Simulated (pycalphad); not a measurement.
All values are pycalphad results on the COST 507 light-alloy database (1999) (1 atm), not direct measurements. The database dates from 1999; later assessments differ in places, in temperatures and in the compounds included.

Which phases does Al-32 at.% Ta hold at 1818 K, with what compositions and amounts?

AL3M_D022 with 25.0 at.% Ta and AL3TA2_H with 40.0 at.% Ta. The lever rule gives (32 − 25.0)/(40.0 − 25.0) = 0.47 of AL3TA2_H and 0.53 of AL3M_D022.

Which phases does Al-34 at.% Ta hold at 1392 K, with what compositions and amounts?

AL3M_D022 with 25.0 at.% Ta and AL3TA2_L with 40.0 at.% Ta. The lever rule gives (34 − 25.0)/(40.0 − 25.0) = 0.60 of AL3TA2_L and 0.40 of AL3M_D022.

Which phases does Al-31 at.% Ta hold at 1265 K, with what compositions and amounts?

AL3M_D022 with 25.0 at.% Ta and AL3TA2_L with 40.0 at.% Ta. The lever rule gives (31 − 25.0)/(40.0 − 25.0) = 0.40 of AL3TA2_L and 0.60 of AL3M_D022.

Which phases does Al-90 at.% Ta hold at 1265 K, with what compositions and amounts?

SIGMA with 73.2 at.% Ta and bcc with 97.4 at.% Ta. The lever rule gives (90 − 73.2)/(97.4 − 73.2) = 0.69 of bcc and 0.31 of SIGMA.

Database names, with the compositions (at.%) that they take in these runs: SIGMA: Ta 57-73 Al 27-43; AL3M_D022: Al 75 Ta 25; AL3TA2_H: Al 60 Ta 40; AL3TA2_L: Al 60 Ta 40.
